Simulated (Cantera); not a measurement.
# Reactions in the system N-O-Ti

Standard-state values (1 bar) from the NASA 1993 polynomials, evaluated with Cantera. Values are per mole of reaction as written; species without (g) are pure solids or liquids, kept so even where they would boil at 1 bar. TiO: taken at fixed stoichiometry.

Ti3O5 = 3 TiO(g) + O2(g)

```json
[
 {"T (K)": "300", "ΔH° (kJ)": "2622.3", "ΔS° (J/K)": "776.0", "ΔG° (kJ)": "2389.5", "log10 K": "-416.05", "condensed phases": "Ti3O5(s)"},
 {"T (K)": "2273", "ΔH° (kJ)": "2288.4", "ΔS° (J/K)": "533.8", "ΔG° (kJ)": "1075.0", "log10 K": "-24.70", "condensed phases": "Ti3O5(l)"},
 {"T (K)": "2373", "ΔH° (kJ)": "2277.2", "ΔS° (J/K)": "529.0", "ΔG° (kJ)": "1021.9", "log10 K": "-22.49", "condensed phases": "Ti3O5(l)"},
 {"T (K)": "2473", "ΔH° (kJ)": "2266.1", "ΔS° (J/K)": "524.4", "ΔG° (kJ)": "969.2", "log10 K": "-20.47", "condensed phases": "Ti3O5(l)"},
 {"T (K)": "2573", "ΔH° (kJ)": "2255.0", "ΔS° (J/K)": "520.0", "ΔG° (kJ)": "917.0", "log10 K": "-18.62", "condensed phases": "Ti3O5(l)"},
 {"T (K)": "2673", "ΔH° (kJ)": "2244.0", "ΔS° (J/K)": "515.8", "ΔG° (kJ)": "865.2", "log10 K": "-16.91", "condensed phases": "Ti3O5(l)"}
]
```

2 TiO + N(g) = NO2(g) + 2 Ti

```json
[
 {"T (K)": "300", "ΔH° (kJ)": "646.8", "ΔS° (J/K)": "78.7", "ΔG° (kJ)": "623.2", "log10 K": "-108.51", "condensed phases": "TiO(s), Ti(α)"},
 {"T (K)": "2273", "ΔH° (kJ)": "546.3", "ΔS° (J/K)": "8.8", "ΔG° (kJ)": "526.3", "log10 K": "-12.09", "condensed phases": "TiO(l), Ti(l)"},
 {"T (K)": "2373", "ΔH° (kJ)": "546.1", "ΔS° (J/K)": "8.7", "ΔG° (kJ)": "525.4", "log10 K": "-11.56", "condensed phases": "TiO(l), Ti(l)"},
 {"T (K)": "2473", "ΔH° (kJ)": "546.0", "ΔS° (J/K)": "8.7", "ΔG° (kJ)": "524.5", "log10 K": "-11.08", "condensed phases": "TiO(l), Ti(l)"},
 {"T (K)": "2573", "ΔH° (kJ)": "545.8", "ΔS° (J/K)": "8.6", "ΔG° (kJ)": "523.6", "log10 K": "-10.63", "condensed phases": "TiO(l), Ti(l)"},
 {"T (K)": "2673", "ΔH° (kJ)": "545.7", "ΔS° (J/K)": "8.6", "ΔG° (kJ)": "522.8", "log10 K": "-10.22", "condensed phases": "TiO(l), Ti(l)"}
]
```
